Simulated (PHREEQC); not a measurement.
PHREEQC input (ion-association model, wateq4f.dat):

```
SOLUTION_SPECIES
  PO4-3 + 3H+ = H3PO4  # constants of phreeqc.dat
    -log_k 21.721
    -delta_h -10.1 kJ
SOLUTION 1
  temp 6.4
  units mol/kgw
  pH 7 charge
  F 0.294
  N(-3) 0.075
  Si 0.024
  P 0.00096
  S(6) 0.0059
  Cl 0.0057
  Na 0.0057
END
```

Output (species under 1e-12 mol/kgw left out):

```
Initial solution 1.

-----------------------------Solution composition------------------------------

	Elements           Molality       Moles

	Cl                5.700e-03   5.700e-03
	F                 2.940e-01   2.940e-01
	N(-3)             7.500e-02   7.500e-02
	Na                5.700e-03   5.700e-03
	P                 9.600e-04   9.600e-04
	S(6)              5.900e-03   5.900e-03
	Si                2.400e-02   2.400e-02

----------------------------Description of solution----------------------------

                                       pH  =   2.287      Charge balance
                                       pe  =   4.000
                        Activity of water  =   0.996
                 Ionic strength (mol/kgw)  =   1.134e-01
                       Mass of water (kg)  =   1.000e+00
                 Total alkalinity (eq/kg)  =  -2.318e-01
                       Temperature (°C)  =   6.40
                  Electrical balance (eq)  =  -1.457e-16
 Percent error, 100*(Cat-|An|)/(Cat+|An|)  =  -0.00
                               Iterations  =  14
                                  Total H  = 1.114501e+02
                                  Total O  = 5.553366e+01

----------------------------Distribution of species----------------------------

                                               Log       Log       Log    mole V
   Species          Molality    Activity  Molality  Activity     Gamma  cm³/mol

   H+              6.264e-03   5.163e-03    -2.203    -2.287    -0.084      0.00
   H2O             5.551e+01   9.959e-01     1.744    -0.002     0.000     18.02
Cl            5.700e-03
   Cl-             5.700e-03   4.336e-03    -2.244    -2.363    -0.119     (0)
F             2.940e-01
   HF              7.191e-02   7.381e-02    -1.143    -1.132     0.011     (0)
   H2F2            2.629e-02   2.699e-02    -1.580    -1.569     0.011     (0)
   SiF6-2          2.400e-02   8.898e-03    -1.620    -2.051    -0.431     (0)
   F-              1.735e-02   1.314e-02    -1.761    -1.881    -0.121     (0)
   HF2-            4.063e-03   3.079e-03    -2.391    -2.512    -0.121     (0)
   NaF             3.240e-05   3.326e-05    -4.489    -4.478     0.011     (0)
N(-3)         7.500e-02
   NH4+            7.365e-02   5.745e-02    -1.133    -1.241    -0.108     (0)
   NH4SO4-         1.350e-03   1.053e-03    -2.870    -2.978    -0.108     (0)
   NH3             1.556e-09   1.556e-09    -8.808    -8.808     0.000     (0)
Na            5.700e-03
   Na+             5.632e-03   4.398e-03    -2.249    -2.357    -0.107     (0)
   NaSO4-          3.521e-05   2.766e-05    -4.453    -4.558    -0.105     (0)
   NaF             3.240e-05   3.326e-05    -4.489    -4.478     0.011     (0)
   NaHPO4-         6.070e-11   4.769e-11   -10.217   -10.322    -0.105     (0)
P             9.600e-04
   H2PO4-          6.578e-04   5.169e-04    -3.182    -3.287    -0.105     (0)
   H3PO4           3.021e-04   3.101e-04    -3.520    -3.508     0.011     (0)
   HPO4-2          1.500e-08   5.562e-09    -7.824    -8.255    -0.431     (0)
   NaHPO4-         6.070e-11   4.769e-11   -10.217   -10.322    -0.105     (0)
S(6)          5.900e-03
   SO4-2           3.879e-03   1.423e-03    -2.411    -2.847    -0.435     (0)
   NH4SO4-         1.350e-03   1.053e-03    -2.870    -2.978    -0.108     (0)
   HSO4-           6.367e-04   4.923e-04    -3.196    -3.308    -0.112     (0)
   NaSO4-          3.521e-05   2.766e-05    -4.453    -4.558    -0.105     (0)
Si            2.400e-02
   SiF6-2          2.400e-02   8.898e-03    -1.620    -2.051    -0.431     (0)

------------------------------Saturation indices-------------------------------

  Phase               SI** log IAP   log K(279 K,   1 atm)

  Chalcedony       -8.81    -12.59   -3.78  SiO2
  Cristobalite     -8.74    -12.59   -3.86  SiO2
  H2(g)           -12.57    -15.64   -3.06  H2
  H2O(g)           -2.03     -0.00    2.02  H2O
  Halite           -6.26     -4.72    1.54  NaCl
  Mirabilite       -5.54     -7.58   -2.04  Na2SO4:10H2O
  NH3(g)          -10.98     -8.81    2.17  NH3
  O2(g)           -64.78    -67.51   -2.73  O2
  Quartz           -8.32    -12.59   -4.27  SiO2
  Silicagel        -9.36    -12.59   -3.23  SiO2
  SiO2(a)          -9.72    -12.59   -2.87  SiO2
  Thenardite       -7.41     -7.56   -0.15  Na2SO4

**For a gas, SI = log10(fugacity). Fugacity = pressure * phi / 1 atm.
  For ideal gases, phi = 1.
```

This is a speciation only: nothing precipitates in the calculation. Species that the database lacks are ignored. wateq4f.dat counts part of the HF as a dimer, H2F2, which phreeqc.dat doesn't know; its constant is uncertain. H3PO4, which wateq4f.dat lacks, is added to it with the constant of phreeqc.dat. Away from 25 °C the constants follow the database's enthalpies or fits; those with neither stay at their 25 °C values. SiF6-2 is the database's only silicon fluoride. Rows of some solids may be left out of the saturation table. The pe isn't typed and stays at its default of 4, so the indices of metals, sulfur and redox gases mean little. Solids whose constants lack an enthalpy keep their 25 °C log K in the table.
